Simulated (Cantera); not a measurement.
Source: NASA polynomial tables (part measured, part estimated), evaluated in Cantera. Values are per mole of reaction as written; species without (g) are pure solids or liquids, kept so even where they would boil at 1 bar. VN, VO: taken at fixed stoichiometry.

Task: Between 1925 and 2175 K, where is each reaction favourable under standard conditions?
- VO + N(g) → O(g) + VN

Result: 
- VO + N(g) → O(g) + VN: ΔG° is -9 kJ at 1925 K and -4 kJ at 2175 K; it stays negative (K > 1). ΔH° is -77 kJ and ΔS° -34 J/K at 2175 K.
